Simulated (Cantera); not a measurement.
Source: NASA polynomial tables (part measured, part estimated), evaluated in Cantera. Values are per mole of reaction as written; species without (g) are pure solids or liquids, kept so even where they would boil at 1 bar.

5 O(g) + CrN ⇌ NO2(g) + CrO3(g), with ΔH° = -1387.4 kJ and ΔS° = -336.6 J/K at 300 K.

Problem. How far is the shortcut ΔG° ≈ ΔH°(300 K) − T·ΔS°(300 K) from the full temperature-dependent value at 700, 750, 800, 850, 900, 950, 1000, 1050, 1100 K?

Solution. 
```csv
T (K),shortcut (kJ),full (kJ),difference (kJ),difference in log10 K
700,-1151.8,-1141.6,-10.1,0.76
750,-1135.0,-1122.7,-12.2,0.85
800,-1118.1,-1103.7,-14.4,0.94
850,-1101.3,-1084.6,-16.7,1.02
900,-1084.5,-1065.5,-19.0,1.10
950,-1067.6,-1046.2,-21.4,1.18
1000,-1050.8,-1026.9,-24.0,1.25
1050,-1034.0,-1007.5,-26.5,1.32
1100,-1017.2,-988.0,-29.1,1.38
```
The shortcut ignores the heat-capacity change of the reaction.
